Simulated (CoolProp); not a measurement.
A single-stage vapour-compression cycle with R1234yf: evaporating at 238.15 K (dew point), condensing at 282.15 K (bubble point), superheat 10 K, subcooling 0 K, compressor efficiency 0.6, no pressure losses. Each further row changes one setting.

The numbers come from the reference Helmholtz-energy equation of state, Lemmon 2022 in CoolProp.

| case | cooling COP | pressure ratio | discharge temperature (K) | refrigerating effect (kJ/kg) | volumetric capacity (kJ/m³) |
|---|---|---|---|---|---|
| as stated | 2.64 | 5.38 | 313.5 | 136 | 614 |
| evaporating temperature 243.15 K | 3.12 | 4.29 | 310.2 | 140 | 779 |
| condensing temperature 277.15 K | 3.07 | 4.58 | 307.1 | 143 | 644 |
| subcooling 5 K | 2.77 | 5.38 | 313.5 | 143 | 644 |
| superheat 20 K | 2.68 | 5.38 | 324.3 | 144 | 623 |
| compressor efficiency 0.5 | 2.20 | 5.38 | 324.0 | 136 | 614 |
